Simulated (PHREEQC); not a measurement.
# Acid mine or pickling water: speciation

Synthetic water in mg/kgw, 25 °C, pH 4.17, pe 11.9:

```csv
constituent,mg/kgw
Na,101
K,1.94
Ca,90.9
Mg,25.9
Cl,107
S(6) as SO4,406
Sr,0.172
```

Cl is adjusted to close the charge balance.
Valence states are taken as typed.

Computed with PHREEQC (ion-association model, wateq4f.dat).

Q: Give the saturation index SI = log(IAP/K) of Gypsum (CaSO4:2H2O), Epsomite (MgSO4:7H2O), Celestite (SrSO4), before anything precipitates. Which could form?

A: Gypsum -1.05; Epsomite -3.83; Celestite -2.06. All of them are undersaturated. (pH 4.17.)

A positive SI says that a solid can form, not how fast.
